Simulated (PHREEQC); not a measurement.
A made-up water analysis in mmol/kgw, 15 °C, pH 7.03, pe 8.9: Na 127; K 1.28; Ca 4.52; Mg 8.87; Cl 130; S(6) 6.02; Alkalinity (meq/kgw) 6.43; Cu(2) 0.0637; Cd 0.247; Ba 0.02; Ni 0.335.

Valence states are taken as typed.

Model: ion-association model, wateq4f.dat, run in PHREEQC.

**Question.** The ionic strength comes out as 0.165 mol/kgw. What activity coefficients do HCO3-, NiCl+, MgHCO3+, CO3-2, SO4-2 get?

**Answer.** HCO3- 0.76, NiCl+ 0.76, MgHCO3+ 0.74, CO3-2 0.34, SO4-2 0.32.

This is a speciation only: nothing precipitates in the calculation. The solution is supersaturated, for example in Barite, Otavite, so a real one may precipitate; this is no full list. In wateq4f.dat the enthalpy of Ni(OH)2 has the wrong sign, so its saturation index can't be trusted away from 25 °C. The database's constant for dissolved Cu(OH)2 is higher than later reviews accept. The database's nickel carbonate constants are estimates that later reviews lower a good deal.
